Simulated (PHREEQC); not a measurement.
Part of a PHREEQC output (ion-association model, phreeqc.dat) (species under 1e-09 mol/kgw left out):

```
Initial solution 1.

-----------------------------Solution composition------------------------------

	Elements           Molality       Moles

	Ca                1.080e-02   1.080e-02
	Cl                4.600e-03   4.600e-03
	K                 1.880e-02   1.880e-02
	Mg                7.000e-04   7.000e-04
	Mn(2)             5.800e-04   5.800e-04
	Na                9.824e-03   9.824e-03  Charge balance
	S(6)              2.430e-02   2.430e-02

----------------------------Description of solution----------------------------

                                       pH  =   3.780
                                       pe  =   9.800
    Specific Conductance (µS/cm,  40°C)  = 6301
                        Density (g/cm³)  =   0.99561
                               Volume (L)  =   1.00836
                        Activity of water  =   0.999
                 Ionic strength (mol/kgw)  =   6.719e-02
                       Mass of water (kg)  =   1.000e+00
                 Total alkalinity (eq/kg)  =  -4.159e-04
                       Temperature (°C)  =  40.00
                  Electrical balance (eq)  =   1.735e-16
 Percent error, 100*(Cat-|An|)/(Cat+|An|)  =   0.00
                               Iterations  =   9
                                  Total H  = 1.110128e+02
                                  Total O  = 5.560342e+01

----------------------------Distribution of species----------------------------

                                               Log       Log       Log    mole V
   Species          Molality    Activity  Molality  Activity     Gamma  cm³/mol

   H+              1.980e-04   1.660e-04    -3.703    -3.780    -0.077      0.00
   H2O             5.551e+01   9.989e-01     1.744    -0.000     0.000     18.16
Ca            1.080e-02
   Ca+2            6.683e-03   2.856e-03    -2.175    -2.544    -0.369    -17.43
   CaSO4           4.110e-03   4.174e-03    -2.386    -2.379     0.007      7.96
   CaHSO4+         7.234e-06   5.781e-06    -5.141    -5.238    -0.097     (0)
Cl            4.600e-03
   Cl-             4.597e-03   3.631e-03    -2.337    -2.440    -0.102     18.53
   MnCl+           2.670e-06   2.145e-06    -5.574    -5.669    -0.095     -0.23
   MnCl2           3.347e-09   3.399e-09    -8.475    -8.469     0.007     70.76
K             1.880e-02
   K+              1.765e-02   1.391e-02    -1.753    -1.857    -0.103      9.60
   KSO4-           1.147e-03   9.259e-04    -2.941    -3.033    -0.093     34.57
Mg            7.000e-04
   MgSO4           3.643e-04   3.700e-04    -3.439    -3.432     0.007      6.30
   Mg+2            3.357e-04   1.480e-04    -3.474    -3.830    -0.356    -21.72
Mn(2)         5.800e-04
   Mn+2            3.312e-04   1.450e-04    -3.480    -3.839    -0.359    -18.39
   MnSO4           2.461e-04   2.500e-04    -3.609    -3.602     0.007     17.09
   MnCl+           2.670e-06   2.145e-06    -5.574    -5.669    -0.095     -0.23
   MnCl2           3.347e-09   3.399e-09    -8.475    -8.469     0.007     70.76
Na            9.824e-03
   Na+             9.444e-03   7.586e-03    -2.025    -2.120    -0.095     -0.53
   NaSO4-          3.806e-04   3.073e-04    -3.420    -3.512    -0.093     15.17
S(6)          2.430e-02
   SO4-2           1.783e-02   7.384e-03    -1.749    -2.132    -0.383     16.76
   CaSO4           4.110e-03   4.174e-03    -2.386    -2.379     0.007      7.96
   KSO4-           1.147e-03   9.259e-04    -2.941    -3.033    -0.093     34.57
   NaSO4-          3.806e-04   3.073e-04    -3.420    -3.512    -0.093     15.17
   MgSO4           3.643e-04   3.700e-04    -3.439    -3.432     0.007      6.30
   MnSO4           2.461e-04   2.500e-04    -3.609    -3.602     0.007     17.09
   HSO4-           2.107e-04   1.684e-04    -3.676    -3.774    -0.097     41.25
   CaHSO4+         7.234e-06   5.781e-06    -5.141    -5.238    -0.097     (0)

------------------------------Saturation indices-------------------------------

  Phase               SI** log IAP   log K(313 K,   1 atm)

  Gypsum           -0.08     -4.68   -4.60  CaSO4:2H2O
  H2(g)           -27.24    -30.37   -3.13  H2
  H2O(g)           -1.14     -0.00    1.14  H2O
  Halite           -6.14     -4.56    1.58  NaCl
  Hausmannite     -19.17     38.32   57.50  Mn3O4
  Manganite        -8.04     17.30   25.34  MnOOH
  O2(g)           -24.04    -27.03   -2.98  O2
  Pyrochroite     -11.48      3.72   15.20  Mn(OH)2
  Pyrolusite       -8.21     30.88   39.09  MnO2:H2O
  Sylvite          -5.27     -4.30    0.97  KCl

**For a gas, SI = log10(fugacity). Fugacity = pressure * phi / 1 atm.
  For ideal gases, phi = 1.
```

### Question
What share of the K does its main species hold, and what mean charge does dissolved K carry?

### Answer
K+ holds 94 % of the K; over all its species the charge per K is 0.88.

Precipitation was switched off in this run. Species that the database lacks are ignored. Away from 25 °C the constants follow the database's enthalpies or fits; those with neither stay at their 25 °C values. Rows of some solids may be left out of the saturation table. Solids whose constants lack an enthalpy keep their 25 °C log K in the table.
